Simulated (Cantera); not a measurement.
Source: NASA polynomial tables (part measured, part estimated), evaluated in Cantera. Values are per mole of reaction as written; species without (g) are pure solids or liquids, kept so even where they would boil at 1 bar. TiO: taken at fixed stoichiometry.

Problem. Between 1450 and 2950 K, where is each reaction favourable under standard conditions?
- TiO + N2O(g) = TiO2 + N2(g)
- 4 TiO2 + N(g) = NO2(g) + 2 Ti2O3

Solution. 
- TiO + N2O(g) = TiO2 + N2(g): ΔG° is -466 kJ at 1450 K and -437 kJ at 2950 K; it stays negative (K > 1). ΔH° is -474 kJ and ΔS° -13 J/K at 2950 K.
- 4 TiO2 + N(g) = NO2(g) + 2 Ti2O3: ΔG° is 221 kJ at 1450 K and 129 kJ at 2950 K; it stays positive (K < 1). ΔH° is 246 kJ and ΔS° 40 J/K at 2950 K.
